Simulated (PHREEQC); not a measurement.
Dissolve 0.0068 mol NH4BF4 and 0.007 mol H2SiF6 per kg of water at 25 °C. Closed to the air; pH follows from the charge balance.

Computed with PHREEQC (ion-association model, wateq4f.dat).

Give the saturation index SI = log(IAP/K) of SiO2(a) (SiO2), Chalcedony (SiO2), Quartz (SiO2), before anything precipitates. Which could form?

SiO2(a) -1.24; Chalcedony -0.40; Quartz +0.03. Supersaturated: Quartz. (pH 1.95.)

SiF6-2 is the database's only silicon fluoride. Real BF4- forms and hydrolyses slowly; the run takes it at equilibrium.
